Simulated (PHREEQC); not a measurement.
## Cooling-tower water (model solution)

Model water analysis in mg/L, 25 °C, pH 7.74, pe 11.9:

```csv
constituent,mg/L
Na,287
K,8.23
Ca,70.2
Mg,63.9
Cl,141
S(6) as SO4,122
Alkalinity as HCO3,905
Pb,0.908
```

Valence states are taken as typed.

Model: ion-association model, phreeqc.dat, run in PHREEQC.

Question: Give the saturation index SI = log(IAP/K) of Pb(OH)2 (Pb(OH)2), Anglesite (PbSO4), before anything precipitates. Which could form?

Answer: Pb(OH)2 -0.83; Anglesite -3.63. All of them are undersaturated. (pH 7.74.)
